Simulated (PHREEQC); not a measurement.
NaOH is added in steps, without added water, to 1 kg of water holding 0.0084 mol/kgw NH4HF2, 3e-05 mol/kgw (NH4)2SiF6, 0.00022 mol/kgw H3BO3 and 0.00073 mol/kgw H2SO4, at 20 °C. O2 is buffered at 0.21 atm. The system is closed to CO2. No solid was allowed to form.

Base run: PHREEQC, ion-association model, wateq4f.dat. Each further column changes one thing. The table gives H4SiO4 (mol/kgw).

| NaOH added (mol) | base | NH4HF2 left out | (NH4)2SiF6 from 3e-05 to 6e-06 mol/kgw | (NH4)2SiF6 from 3e-05 to 0.00015 mol/kgw | solids may form |
|---|---|---|---|---|---|
| 0 | 1.85e-10 | 3.00e-5 | 3.70e-11 | 9.21e-10 | 1.85e-10 |
| 0.0045 | 9.38e-10 | 6.07e-7 | 1.88e-10 | 4.68e-9 | 9.38e-10 |
| 0.009 | 9.70e-7 | ? | 1.97e-7 | 4.57e-6 | 9.70e-7 |
| 0.0135 | 2.36e-5 | 1.28e-7 | 4.65e-6 | 0.000124 | 2.36e-5 |
| 0.0165 | 1.38e-5 | 9.94e-8 | 2.64e-6 | ? | 1.38e-5 |
| 0.021 | 6.60e-7 | 7.32e-8 | 1.24e-7 | ? | 6.60e-7 |
| 0.0255 | 2.25e-7 | ? | ? | 1.29e-6 | 2.25e-7 |
| 0.03 | 1.31e-7 | 4.61e-8 | 2.57e-8 | ? | 1.31e-7 |

Problem. Some entries are withheld; supply them.

Solution. 
- 0.009, NH4HF2 left out: 2.17e-7
- 0.0165, (NH4)2SiF6 from 3e-05 to 0.00015 mol/kgw: 8.30e-5
- 0.021, (NH4)2SiF6 from 3e-05 to 0.00015 mol/kgw: 4.92e-6
- 0.0255, NH4HF2 left out: 5.70e-8
- 0.0255, (NH4)2SiF6 from 3e-05 to 6e-06 mol/kgw: 4.38e-8
- 0.03, (NH4)2SiF6 from 3e-05 to 0.00015 mol/kgw: 7.11e-7

SiF6-2 is the database's only silicon fluoride. Real BF4- forms and hydrolyses slowly; the run takes it at equilibrium. Solids allowed in the column 'solids may form': SiO2(a), Mirabilite.
